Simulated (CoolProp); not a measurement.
Saturation properties of CF3OCH3 (HFE-143m) (Tc = 104.8 °C, pc = 3645 kPa, ω = 0.289).

Values from CoolProp's reference Helmholtz-energy equation of state, Akasaka 2012.

```csv
T (°C),p (kPa),liquid density (kg/m³),vapour density (kg/m³),enthalpy of vaporisation (kJ/kg)
28.95,643.6,1079,30.80,174.4
32.25,706.1,1067,33.85,171.3
35.65,775.2,1055,37.27,168.1
38.95,847.0,1043,40.87,164.9
42.35,926.0,1030,44.89,161.5
45.65,1008,1018,49.13,158.0
49.05,1098,1004,53.88,154.3
52.35,1190,990.7,58.88,150.6
55.75,1292,976.3,64.51,146.7
59.05,1397,961.8,70.46,142.7
62.45,1511,946.2,77.17,138.3
```

It boils at -23.6 °C under 1 atm.
